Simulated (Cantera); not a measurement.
An adiabatic, constant-volume homogeneous reactor starts with 8.93 % C₂H₄, 19.1 % O₂, 72.0 % N₂, equivalence ratio 1.4, at 1600 K and 10.0 bar.

Model: GRI-Mech 3.0 (53 species, 325 reactions), integrated in Cantera. GRI-Mech 3.0 was tuned for natural gas; its chemistry of ethylene as a main component is partial and can be far from experiment. Above 3000 K some thermodynamic fits are extrapolated.

Predict: time of steepest temperature rise; temperature at 2.00 s; equilibrium temperature; x(O₂) at 2.00 s; x(NO) at 2.00 s; x(NO₂) at 2.00 s; x(HCO) at 2.00 s.


```json
{
 "time_of_steepest_temperature_rise": "2.86 µs",
 "temperature at 2.00 s": "3337 K",
 "equilibrium_temperature": "3337 K",
 "x(O₂) at 2.00 s": "0.00451 (gas-phase equilibrium 0.00451)",
 "x(NO) at 2.00 s": "0.00916 (gas-phase equilibrium 0.00916)",
 "x(NO₂) at 2.00 s": "3.02e-6 (gas-phase equilibrium 3.02e-6)",
 "x(HCO) at 2.00 s": "2.64e-6 (gas-phase equilibrium 2.64e-6)"
}
```
